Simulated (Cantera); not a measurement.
Charge: 1 mol CH3Cl, 0.033 mol HCl, at 1725 K and 75.0 Torr.

Equilibrium computed with Cantera from the NASA thermochemical tables; the gas is ideal and each condensed phase is pure. Candidate condensed phases: C, C6H6, C7H8, C8H18; 91 gas species. The numbers say what is thermodynamically allowed, not how fast it happens.

Base state: HCl 0.508, H2 0.492, H 0.000412, Cl 0.000329, C2H2 (acetylene) 4.53e-5, CH4 2.41e-5 (mole fractions); condensed: C(graphite).

**Question.** What changes in the equilibrium state with this change: CH3Cl replaced by CHF3?

**Answer.** 
```json
[
 {"species": "HF", "before": "0", "after": "0.660"},
 {"species": "CF4", "before": "0", "after": "0.317"},
 {"species": "Cl", "before": "0.000329", "after": "0.0139"},
 {"species": "HCl", "before": "0.508", "after": "0.00586"},
 {"species": "H2", "before": "0.492", "after": "3.66e-8"},
 {"species": "CF2", "before": "0", "after": "0.00140"},
 {"species": "CClF3", "before": "0", "after": "0.000642"},
 {"species": "CF3", "before": "0", "after": "0.000251"},
 {"species": "F", "before": "0", "after": "0.000228"},
 {"species": "C2H2 (acetylene)", "before": "4.53e-5", "after": "<1e-9"},
 {"species": "C(graphite), mol", "before": "1.000", "after": "0.505"}
]
```
Gases not in the tables: C2F6 and larger saturated fluorocarbons.

**Question.** What changes in the equilibrium state with this change: temperature from 1725 K to 2273.15 K?

**Answer.** 
| species | before | after |
|---|---|---|
| HCl | 0.508 | 0.487 |
| H2 | 0.492 | 0.480 |
| H | 0.000412 | 0.0184 |
| Cl | 0.000329 | 0.0135 |
| C2HCl | 8.64e-8 | 1.40e-5 |
| C2H2 (acetylene) | 4.53e-5 | 0.00181 |
| CH4 | 2.41e-5 | 5.20e-6 |
| C(graphite), mol | 1.000 | 0.992 |
